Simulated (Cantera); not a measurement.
Input: 1 mol TiO2, 1.8 mol CH4, 0.65 mol N2, at 2600 K and 6.68 Torr.

Method: chemical equilibrium by Gibbs-energy minimisation in Cantera with the NASA 1993 tables (ideal gas, pure condensed phases). Kinetics and transport are ignored.

```tsv
species	before	after
N2	0.0814	0.706
H	0.235	0.113
H2	0.333	0.0772
CO	0.225	0.0669
Ti	0.100	0.0297
TiO	0.0250	0.00741
H2O	1.93e-5	4.48e-6
TiO2	2.39e-5	7.10e-6
```
Gas species are given as mole fractions.

Task: Which change was made?
A. N2 from 0.65 to 19 mol
B. temperature from 2600 K to 2000 K
C. temperature from 2600 K to 1223 K
D. pressure from 6.68 Torr to 100 Torr

Result: A, N2 from 0.65 to 19 mol
